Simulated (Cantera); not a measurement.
What does this Cantera script print?

```python
import numpy as np
import cantera as ct

gas_names = [...]  # 91 gases of nasa_gas.yaml made of C, Cl, H
cond_names = """
    C(gr) C6H6(L) C7H8(L) C8H18(L),n-octa
""".split()


# ... load() reads the species with a 1 bar reference pressure and builds the phases ...
atoms = {
    'CCl4': {'C': 1, 'CL': 4},
    'CH4': {'C': 1, 'H': 4},
}
top_T = {'C(gr)': 4500}  # K; cautious upper limits of use, not melting points


# ... equilibrate(T, P, feed) seeds the gas with the atoms and calls Mixture.equilibrate('TP', solver="vcs", rtol=1e-11, max_steps=5000) ...
results = []
feed = {'CCl4': 1, 'CH4': 0.25}  # mol
P = 21000  # Pa
for T in [1523, 1573, 1623, 1673, 1723, 1773, 1823, 1873, 1923, 1973, 2023, 2073, 2123]:
    mix = equilibrate(T, P, feed)
    results.append((T, P, feed, dict(zip(mix.species_names, mix.species_moles))))

top = {s: max(r[3][s] / sum(r[3][g] for g in gas_names) for r in results) for s in gas_names}
cols = sorted((s for s in top if top[s] > 1e-05), key=lambda s: -top[s])[:7]
seen = [c for c in cond_names if any(r[3].get(c, 0) > 1e-12 for r in results)]
print("log10 of partial pressures in bar; condensed amounts in mol")
print(f"{'T/K':>10s}" + "".join(f"{s[:9]:>10s}" for s in cols + seen))
for T, P, feed, n in results:
    ng = sum(n[g] for g in gas_names)
    print(f"{T:10.4g}" + "".join(f"{np.log10(max(n[s] / ng * P / 1e5, 1e-99)):10.3f}" for s in cols)
          + "".join(f"{n.get(c, 0):10.4g}" for c in seen))
```

Output:

```
log10 of partial pressures in bar; condensed amounts in mol
       T/K        CL       CL2       HCL     C2CL2         H      CCL4     C(gr)
      1523    -1.650    -0.966    -1.099    -5.889    -8.817    -5.668      1.25
      1573    -1.525    -0.991    -1.108    -5.682    -8.464    -5.810      1.25
      1623    -1.412    -1.022    -1.118    -5.495    -8.130    -5.960      1.25
      1673    -1.310    -1.061    -1.130    -5.330    -7.814    -6.120      1.25
      1723    -1.219    -1.110    -1.143    -5.185    -7.513    -6.292      1.25
      1773    -1.140    -1.167    -1.158    -5.061    -7.224    -6.479      1.25
      1823    -1.072    -1.235    -1.174    -4.957    -6.946    -6.683      1.25
      1873    -1.014    -1.314    -1.190    -4.873    -6.677    -6.904      1.25
      1923    -0.966    -1.403    -1.205    -4.808    -6.414    -7.141     1.249
      1973    -0.928    -1.501    -1.219    -4.760    -6.157    -7.394     1.249
      2023    -0.898    -1.607    -1.231    -4.728    -5.906    -7.660     1.249
      2073    -0.874    -1.718    -1.242    -4.707    -5.660    -7.934     1.249
      2123    -0.856    -1.834    -1.251    -4.697    -5.419    -8.214     1.249
```

Method: chemical equilibrium by Gibbs-energy minimisation in Cantera with the NASA 1993 tables (ideal gas, pure condensed phases).
